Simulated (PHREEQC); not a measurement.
**Acid mine or pickling water**

Model water analysis in mmol/kgw, 20 °C, pH 1.86, pe 12.9: Na 131; K 0.666; Ca 6.56; Mg 1.83; Cl 43; S(6) 64.9; Ba 0.02; Cu(2) 2.39; Cd 0.112; Mn(2) 0.74.

Cl is adjusted to close the charge balance.
Valence states are taken as typed.

The numbers come from PHREEQC with the ion-association model, wateq4f.dat.

Each row changes one thing in this solution. No solid was allowed to form.

| case | ionic strength (mol/kgw) | SO4-2 (mol/kgw) | HSO4- (mol/kgw) | NaSO4- (mol/kgw) | Ca+2 (mol/kgw) | CaSO4 (mol/kgw) | SI of Gypsum (CaSO4:2H2O) | SI of Barite (BaSO4) |
|---|---|---|---|---|---|---|---|---|
| as made | 0.200 | 0.0361 | 0.0176 | 0.00643 | 0.00387 | 0.00243 | -0.30 | +2.46 |
| Ca from 6.56 to 13.1 mmol/kgw | 0.211 | 0.0349 | 0.0168 | 0.00611 | 0.00795 | 0.00465 | -0.01 | +2.44 |
| temperature from 20 to 75 °C at the same typed pH | 0.186 | 0.0201 | 0.0361 | 0.00445 | 0.00417 | 0.00188 | -0.47 | +1.78 |
| Cd from 0.112 to 0.056 mmol/kgw | 0.199 | 0.0361 | 0.0176 | 0.00643 | 0.00387 | 0.00243 | -0.30 | +2.46 |

Species that the database lacks are ignored. Some of these states are supersaturated (in Barite, for instance). Away from 25 °C the constants follow the database's enthalpies or fits; those with neither stay at their 25 °C values.
